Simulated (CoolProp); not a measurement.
A single-stage vapour-compression cycle with isopentane: evaporating at 279.15 K (dew point), condensing at 345.15 K (bubble point), superheat 10 K, subcooling 0 K, compressor efficiency 0.6, no pressure losses. Each further row changes one setting.

Computed with CoolProp (reference Helmholtz-energy equation of state, Lemmon 2006). It is a short technical equation, of lower accuracy than the large ones.

```
case                              cooling COP  pressure ratio  discharge temperature (K)  refrigerating effect (kJ/kg)  volumetric capacity (kJ/m³)
--------------------------------  -----------  --------------  -------------------------  ----------------------------  ---------------------------
as stated                                   ?            8.43                      362.7                           220                          300
evaporating temperature 284.15 K         2.07            6.89                      361.2                           228                          375
condensing temperature 340.15 K          2.05               ?                      358.3                           233                            ?
subcooling 5 K                              ?            8.43                      362.7                           233                          317
superheat 20 K                              ?            8.43                          ?                           236                          311
compressor efficiency 0.5                1.52            8.43                      374.4                           220                          300
```

**Question.** Complete the blanks.

**Answer.** 
- as stated, cooling COP: 1.82
- condensing temperature 340.15 K, pressure ratio: 7.41
- condensing temperature 340.15 K, volumetric capacity (kJ/m³): 318
- subcooling 5 K, cooling COP: 1.93
- superheat 20 K, cooling COP: 1.88
- superheat 20 K, discharge temperature (K): 373.0
